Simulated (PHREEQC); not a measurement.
Predominance of Cu at 25 °C: total Cu 7e-06 mol/kgw, in an inert sodium salt; pH is set by adding NaOH or an inert acid, and the ionic strength runs from 0.0010 to 0.14 mol/kgw over the map. No CO2 enters from the air. The second axis is pe, inside the stability field of water, with full redox equilibrium. The run lets Tenorite, CuMetal, Cuprite precipitate or redissolve, and no other solid.  Each point names the form that holds most of the Cu.

Equilibrium calculation in PHREEQC: ion-association model, wateq4f.dat.

**Question.** At pe = 3, how does the predominant form change with pH (grid from 1 to 13, step 1)?

**Answer.** Cu+2 at pH 1 to 5; Cuprite (solid) at pH 6 to 8; Tenorite (solid) at pH 9 to 12; Cu(OH)4-2 at pH 13.

**Question.** At pe = 8, how does the predominant form change with pH (grid from 1 to 12, step 1)?

**Answer.** Cu+2 at pH 1 to 6; Tenorite (solid) at pH 7 to 12.

Phases and species missing from the database can't appear, and slow reactions may keep a real system off this map.
